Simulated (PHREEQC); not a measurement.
**Phosphoric acid bath: an equilibrium model**

Consider water at 60 °C with 0.0049 mol NaH2PO4, 5e-05 mol H2SO4 and 1.5e-06 mol H4SiO4 per kg of water. Closed to the air; pH follows from the charge balance.

Equilibrium calculation in PHREEQC: ion-association model, phreeqc.dat.

Task: Give the saturation index SI = log(IAP/K) of Chalcedony (SiO2), Quartz (SiO2), SiO2(a) (SiO2), before anything precipitates. Which could form?

Result: Chalcedony -2.64; Quartz -2.30; SiO2(a) -3.37. All of them are undersaturated. (pH 4.27.)

Constants without temperature data keep their 25 °C values here.

A positive SI says that a solid can form, not how fast.
